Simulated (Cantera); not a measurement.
## Counterflow diffusion flame

A counterflow diffusion flame at 1.00 bar, nozzles 20 mm apart: fuel side C2H6 = 1 (molar parts) at 500 K, oxidiser side O2 : N2 = 0.27 : 0.73 (molar parts) at 375 K, fuel mass flux 0.76 times the oxidiser's; mixture-averaged transport, no radiation.

Detailed kinetics in Cantera: GRI-Mech 3.0 (53 species, 325 reactions). GRI-Mech 3.0 has no aromatics or soot, which form on the fuel side of real flames. The maximum strain rate includes the flame's own expansion and is several times the mean.

```
oxidiser flux (kg/m²/s)  max strain (1/s)  mean strain (1/s)  T max (K)  peak x OH  peak x H  peak x NO  peak x CO  peak x C2H2
-----------------------  ----------------  -----------------  ---------  ---------  --------  ---------  ---------  -----------
0.25                                  196               26.5       2315     0.0132   0.00601   0.000516     0.0976       0.0542
0.35                                  263               37.1       2289     0.0133   0.00639   0.000466     0.0964       0.0529
0.48                                  349               50.9       2266     0.0133   0.00675   0.000425     0.0952       0.0514
0.67                                  470               71.1       2244     0.0132   0.00714   0.000388     0.0939       0.0497
0.94                                  638               99.8       2224     0.0132   0.00756   0.000354     0.0928       0.0480
1.3                                   854                138       2206     0.0131   0.00797   0.000323     0.0919       0.0465
1.8                                  1140                191       2184     0.0128   0.00832   0.000288     0.0909       0.0445
2.5                                  1540                265       2161     0.0125   0.00862   0.000252     0.0900       0.0423
3.5                                  2080                371       2135     0.0120   0.00885   0.000212     0.0894       0.0396
4.9                                  2810                520       2106     0.0115   0.00898   0.000171     0.0892       0.0365
```
x: mole fraction; the columns are a selection and need not sum to one.
